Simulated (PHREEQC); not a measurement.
Part of a PHREEQC output (ion-association model, phreeqc.dat) (species under 1e-09 mol/kgw left out):

```
Initial solution 1.

-----------------------------Solution composition------------------------------

	Elements           Molality       Moles

	Cl                3.800e-04   3.800e-04
	Fe(2)             1.900e-04   1.900e-04
	N(-3)             1.100e-01   1.100e-01
	S(-2)             1.100e-01   1.100e-01

----------------------------Description of solution----------------------------

                                       pH  =   8.097      Charge balance
                                       pe  =   4.000
    Specific Conductance (µS/cm,  25°C)  = 12106
                        Density (g/cm³)  =   0.99828
                               Volume (L)  =   1.00738
                        Activity of water  =   0.996
                 Ionic strength (mol/kgw)  =   1.046e-01
                       Mass of water (kg)  =   1.000e+00
                 Total alkalinity (eq/kg)  =   1.100e-01
                       Temperature (°C)  =  25.00
                  Electrical balance (eq)  =  -5.061e-16
 Percent error, 100*(Cat-|An|)/(Cat+|An|)  =  -0.00
                               Iterations  =   9
                                  Total H  = 1.115624e+02
                                  Total O  = 5.550622e+01

----------------------------Distribution of species----------------------------

                                               Log       Log       Log    mole V
   Species          Molality    Activity  Molality  Activity     Gamma  cm³/mol

   OH-             1.661e-06   1.260e-06    -5.780    -5.900    -0.120     -3.72
   H+              9.721e-09   8.005e-09    -8.012    -8.097    -0.084      0.00
   H2O             5.551e+01   9.963e-01     1.744    -0.002     0.000     18.07
Cl            3.800e-04
   Cl-             3.800e-04   2.901e-04    -3.420    -3.537    -0.117     18.35
Fe(2)         1.900e-04
   Fe(HS)3-        1.746e-04   1.359e-04    -3.758    -3.867    -0.109     (0)
   Fe(HS)2         1.545e-05   1.582e-05    -4.811    -4.801     0.010     (0)
N(-3)         1.100e-01
   NH4+            1.046e-01   7.749e-02    -0.980    -1.111    -0.130     18.18
   NH3             5.385e-03   5.516e-03    -2.269    -2.258     0.010     24.42
S(-2)         1.100e-01
   HS-             1.041e-01   7.889e-02    -0.983    -1.103    -0.120     20.88
   H2S             5.390e-03   5.521e-03    -2.268    -2.258     0.010     37.16
   Fe(HS)3-        1.746e-04   1.359e-04    -3.758    -3.867    -0.109     (0)
   Fe(HS)2         1.545e-05   1.582e-05    -4.811    -4.801     0.010     (0)
   S-2             3.210e-06   1.190e-06    -5.493    -5.924    -0.431     (0)

------------------------------Saturation indices-------------------------------

  Phase               SI** log IAP   log K(298 K,   1 atm)

  FeS(ppt)         -0.64     -4.55   -3.92  FeS
  H2(g)           -24.24    -27.34   -3.10  H2
  H2O(g)           -1.50     -0.00    1.50  H2O
  H2S(g)           -1.21     -9.20   -7.99  H2S
  Mackinawite       0.10     -4.55   -4.65  FeS
  NH3(g)           -4.05     -2.26    1.80  NH3
  O2(g)           -34.80    -37.70   -2.89  O2
  Pyrite           28.92     10.44  -18.48  FeS2
  Sulfur           17.05     21.94    4.88  S

**For a gas, SI = log10(fugacity). Fugacity = pressure * phi / 1 atm.
  For ideal gases, phi = 1.
```

Task: What share of the S does its main species hold, and what mean charge does dissolved S carry?

Result: HS- holds 95 % of the S; over all its species the charge per S is -0.95.

No solid was allowed to form. Examples of supersaturated solids here: Mackinawite. Others may be too. Rows of some solids may be left out of the saturation table. The pe isn't typed and stays at its default of 4, so the indices of metals, sulfur and redox gases mean little.
